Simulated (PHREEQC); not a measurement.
Part of a PHREEQC output (ion-association model, phreeqc.dat) (species under 1e-09 mol/kgw left out):

```
Initial solution 1.

-----------------------------Solution composition------------------------------

	Elements           Molality       Moles

	Cl                1.680e-02   1.680e-02
	Na                1.460e-04   1.460e-04
	S(6)              7.300e-05   7.300e-05
	Si                4.300e-06   4.300e-06
	Sr                8.400e-03   8.400e-03

----------------------------Description of solution----------------------------

                                       pH  =   7.220      Charge balance
                                       pe  =   4.000
    Specific Conductance (µS/cm,  10°C)  = 1350
                        Density (g/cm³)  =   1.00089
                               Volume (L)  =   1.00045
                        Activity of water  =   1.000
                 Ionic strength (mol/kgw)  =   2.533e-02
                       Mass of water (kg)  =   1.000e+00
                 Total alkalinity (eq/kg)  =  -7.360e-19
                       Temperature (°C)  =  10.00
                  Electrical balance (eq)  =   6.422e-18
 Percent error, 100*(Cat-|An|)/(Cat+|An|)  =   0.00
                               Iterations  =   4
                                  Total H  = 1.110125e+02
                                  Total O  = 5.550653e+01

----------------------------Distribution of species----------------------------

                                               Log       Log       Log    mole V
   Species          Molality    Activity  Molality  Activity     Gamma  cm³/mol

   H+              6.831e-08   6.032e-08    -7.166    -7.220    -0.054      0.00
   OH-             5.688e-08   4.875e-08    -7.245    -7.312    -0.067     -4.88
   H2O             5.551e+01   9.996e-01     1.744    -0.000     0.000     18.02
Cl            1.680e-02
   Cl-             1.680e-02   1.442e-02    -1.775    -1.841    -0.066     17.47
Na            1.460e-04
   Na+             1.460e-04   1.262e-04    -3.836    -3.899    -0.063     -2.29
   NaSO4-          1.885e-08   1.634e-08    -7.725    -7.787    -0.062     15.00
S(6)          7.300e-05
   SO4-2           5.111e-05   2.857e-05    -4.291    -4.544    -0.253     12.16
   SrSO4           2.187e-05   2.200e-05    -4.660    -4.658     0.003     23.52
   NaSO4-          1.885e-08   1.634e-08    -7.725    -7.787    -0.062     15.00
Si            4.300e-06
   H4SiO4          4.293e-06   4.318e-06    -5.367    -5.365     0.003     53.67
   H3SiO4-         6.896e-09   5.929e-09    -8.161    -8.227    -0.066     27.49
Sr            8.400e-03
   Sr+2            8.378e-03   4.756e-03    -2.077    -2.323    -0.246    -17.13
   SrSO4           2.187e-05   2.200e-05    -4.660    -4.658     0.003     23.52
   SrOH+           4.672e-09   4.042e-09    -8.331    -8.393    -0.063     (0)

------------------------------Saturation indices-------------------------------

  Phase               SI** log IAP   log K(283 K,   1 atm)

  Celestite        -0.29     -6.87   -6.58  SrSO4
  Chalcedony       -1.63     -5.36   -3.73  SiO2
  H2(g)           -22.47    -25.52   -3.05  H2
  H2O(g)           -1.91     -0.00    1.91  H2O
  Halite           -7.30     -5.74    1.56  NaCl
  O2(g)           -43.67    -46.44   -2.77  O2
  Quartz           -1.15     -5.36   -4.21  SiO2
  SiO2(a)          -2.52     -5.36   -2.84  SiO2

**For a gas, SI = log10(fugacity). Fugacity = pressure * phi / 1 atm.
  For ideal gases, phi = 1.
```

Problem. What share of the S does its main species hold, and what mean charge does dissolved S carry?

Solution. SO4-2 holds 70 % of the S; over all its species the charge per S is -1.40.

This is a speciation only: nothing precipitates in the calculation. Constants without temperature data keep their 25 °C values here. Rows of some solids may be left out of the saturation table. The pe isn't typed and stays at its default of 4, so the indices of metals, sulfur and redox gases mean little. Solids whose constants lack an enthalpy keep their 25 °C log K in the table.
